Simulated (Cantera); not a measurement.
A Cantera script and what it prints.

```python
import numpy as np
import cantera as ct

gas_names = """
    C CCL CCL2 CCL3 CCL4 CH CHCL CHCL3 CH2 CH2CL2 CH3 CH3CL CH4 C2 C2CL2 C2CL4 C2CL6 C2H C2HCL
    C2H2,acetylene C2H2,vinylidene C2H3,vinyl C2H4 C2H5 C2H6 C3 C3H3,propargyl C3H4,allene C3H4,propyne
    C3H4,cyclo- C3H5,allyl C3H6,propylene C3H6,cyclo- C3H7,n-propyl C3H7,i-propyl C3H8 C4 C4H2
    C4H4,1,3-cyclo- C4H6,butadiene C4H6,2-butyne C4H6,cyclo- C4H8,1-butene C4H8,cis2-buten
    C4H8,tr2-butene C4H8,isobutene C4H8,cyclo- C4H9,n-butyl C4H9,i-butyl C4H9,s-butyl C4H9,t-butyl
    C4H10,isobutane C4H10,n-butane C5 C5H6,1,3cyclo- C5H8,cyclo- C5H10,1-pentene C5H10,cyclo-
    C5H11,pentyl C5H11,t-pentyl C5H12,n-pentane C5H12,i-pentane CH3C(CH3)2CH3 C6H2 C6H5,phenyl C6H6
    C6H10,cyclo- C6H12,1-hexene C6H12,cyclo- C6H13,n-hexyl C7H7,benzyl C7H8 C7H14,1-heptene
    C7H15,n-heptyl C7H16,n-heptane C8H8,styrene C8H10,ethylbenz C8H16,1-octene C8H17,n-octyl
    C8H18,isooctane C8H18,n-octane C9H19,n-nonyl C10H8,naphthale C10H21,n-decyl C12H9,o-bipheny
    C12H10,bipheny CL CL2 H HCL H2
""".split()
cond_names = """
    C(gr) C6H6(L) C7H8(L) C8H18(L),n-octa
""".split()


def load(file, names, dense=False):
    # The tables refer to 1 bar. Condensed volumes are neglected.
    table = {s.name: s for s in ct.Species.list_from_file(file)}
    out = []
    for n in names:
        d = dict(table[n].input_data)
        d["thermo"] = dict(d["thermo"], **{"reference-pressure": 1e5})
        if dense:
            d["equation-of-state"] = {"model": "constant-volume", "density": "1e6 g/cm^3"}
        out.append(ct.Species.from_dict(d))
    return out


gas = ct.Solution(thermo="ideal-gas", species=load("nasa_gas.yaml", gas_names))
cond = {s.name: ct.Solution(thermo="fixed-stoichiometry", species=[s], name=s.name)
        for s in load("nasa_condensed.yaml", cond_names, dense=True)}
atoms = {
    'CCl4': {'C': 1, 'CL': 4},
    'CH4': {'C': 1, 'H': 4},
    'H2': {'H': 2},
}
top_T = {'C(gr)': 4500}  # K; cautious upper limits of use, not melting points


def equilibrate(T, P, feed):
    n = {}
    for name, mol in feed.items():
        for a, k in atoms[name].items():
            n[a] = n.get(a, 0.0) + k * mol
    gas.TPX = T, P, n
    mass = sum(n.values()) * gas.mean_molecular_weight
    gas.equilibrate("TP")
    valid = [c for c in cond.values() if c.min_temp <= T <= top_T.get(c.name, c.max_temp)]
    mix = ct.Mixture([(gas, mass / gas.mean_molecular_weight)] + [(c, 0.0) for c in valid])
    mix.T, mix.P = T, P
    mix.equilibrate("TP", solver="vcs", rtol=1e-11, max_steps=5000)
    return mix


results = []
feed = {'CCl4': 1, 'CH4': 0.025, 'H2': 1.8}  # mol
P = 1.7  # Pa
for T in [923, 948, 973, 998, 1023, 1048, 1073, 1098, 1123, 1148, 1173, 1198, 1223]:
    mix = equilibrate(T, P, feed)
    results.append((T, P, feed, dict(zip(mix.species_names, mix.species_moles))))
    x = sorted(zip(gas.X, gas.species_names), reverse=True)
    print(f"T = {T:g} K  P = {P:g} Pa  gas = {mix.phase_moles(0):.4g} mol")
    print("   x: " + "  ".join(f"{s} {v:.3e}" for v, s in x if v > 1e-06))
    print("   condensed (mol): " + ("  ".join(f"{mix.phase(i).name} {mix.phase_moles(i):.4g}"
          for i in range(1, mix.n_phases) if mix.phase_moles(i) > 1e-12) or "none"))
```

It prints:

```
T = 923 K  P = 1.7 Pa  gas = 3.86 mol
   x: HCL 9.586e-01  CL2 3.628e-02  CL 5.162e-03
   condensed (mol): C(gr) 1.025
T = 948 K  P = 1.7 Pa  gas = 3.865 mol
   x: HCL 9.573e-01  CL2 3.493e-02  CL 7.758e-03
   condensed (mol): C(gr) 1.025
T = 973 K  P = 1.7 Pa  gas = 3.872 mol
   x: HCL 9.556e-01  CL2 3.308e-02  CL 1.132e-02
   condensed (mol): C(gr) 1.025
T = 998 K  P = 1.7 Pa  gas = 3.881 mol
   x: HCL 9.533e-01  CL2 3.065e-02  CL 1.601e-02
   condensed (mol): C(gr) 1.025
T = 1023 K  P = 1.7 Pa  gas = 3.893 mol
   x: HCL 9.505e-01  CL2 2.758e-02  CL 2.190e-02
   condensed (mol): C(gr) 1.025
T = 1048 K  P = 1.7 Pa  gas = 3.906 mol
   x: HCL 9.471e-01  CL 2.892e-02  CL2 2.394e-02
   condensed (mol): C(gr) 1.025
T = 1073 K  P = 1.7 Pa  gas = 3.922 mol
   x: HCL 9.434e-01  CL 3.676e-02  CL2 1.986e-02
   condensed (mol): C(gr) 1.025
T = 1098 K  P = 1.7 Pa  gas = 3.938 mol
   x: HCL 9.395e-01  CL 4.486e-02  CL2 1.566e-02
   condensed (mol): C(gr) 1.025
T = 1123 K  P = 1.7 Pa  gas = 3.954 mol
   x: HCL 9.358e-01  CL 5.252e-02  CL2 1.168e-02
   condensed (mol): C(gr) 1.025
T = 1148 K  P = 1.7 Pa  gas = 3.967 mol
   x: HCL 9.326e-01  CL 5.909e-02  CL2 8.263e-03
   condensed (mol): C(gr) 1.025
T = 1173 K  P = 1.7 Pa  gas = 3.978 mol
   x: HCL 9.302e-01  CL 6.424e-02  CL2 5.591e-03
   condensed (mol): C(gr) 1.025
T = 1198 K  P = 1.7 Pa  gas = 3.985 mol
   x: HCL 9.284e-01  CL 6.795e-02  CL2 3.664e-03
   condensed (mol): C(gr) 1.025
T = 1223 K  P = 1.7 Pa  gas = 3.991 mol
   x: HCL 9.272e-01  CL 7.046e-02  CL2 2.358e-03
   condensed (mol): C(gr) 1.025
```

These are equilibrium values from Cantera (NASA tables, ideal gas, pure condensed phases), not measurements of a reactor.
